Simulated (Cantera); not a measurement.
Predominance diagram of Ti at 1225 K against the partial pressures of O2 and CO (log10, bar). Standard-state values (1 bar) from the NASA 1993 polynomials, evaluated with Cantera. Candidates: Ti(β), TiC(s), TiO(s), TiO2(rutile), Ti2O3(s), Ti3O5(s), Ti4O7(s). Only these pure phases compete in this equilibrium. TiC, TiO: taken at fixed stoichiometry. Not in the tables: Magnéli phases beyond Ti4O7, TiC-TiO solid solutions.

```
log p(CO) \ log p(O2)
        columns: -30, -28.5, -27, -25.5, -24, -22.5, -21, -19.5, -18, -16.5, -15, -13.5, -12, -10.5, -9, -7.5, -6, -4.5, -3, -1.5, 0
      0  A A A A A A A A B B B B A A A A A A A A A
   -0.9  A A A A A A A B B B B B B A A A A A A A A
   -1.9  A A A A A C B B B B B B B B A A A A A A A
   -2.8  A A A A D C B B B B B B B B B B A A A A A
   -3.7  A A A E D C B B B B B B B B B B B A A A A
   -4.6  A A E F D C B B B B B B B B B B B B A A A
   -5.6  A E E F D C B B B B B B B B B B B B B A A
   -6.5  E E F F D C B B B B B B B B B B B B B B A
   -7.4  E E F F D C B B B B B B B B B B B B B B B
   -8.4  E G F F D C B B B B B B B B B B B B B B B
   -9.3  E G F F D C B B B B B B B B B B B B B B B
  -10.2  G G F F D C B B B B B B B B B B B B B B B
  -11.1  G G F F D C B B B B B B B B B B B B B B B
  -12.1  G G F F D C B B B B B B B B B B B B B B B
    -13  G G F F D C B B B B B B B B B B B B B B B
```

A: out of reach (another gas would pass 10 bar, or a non-metal would condense); B: TiO2(rutile); C: Ti4O7(s); D: Ti3O5(s); E: TiC(s); F: Ti2O3(s); G: TiO(s).
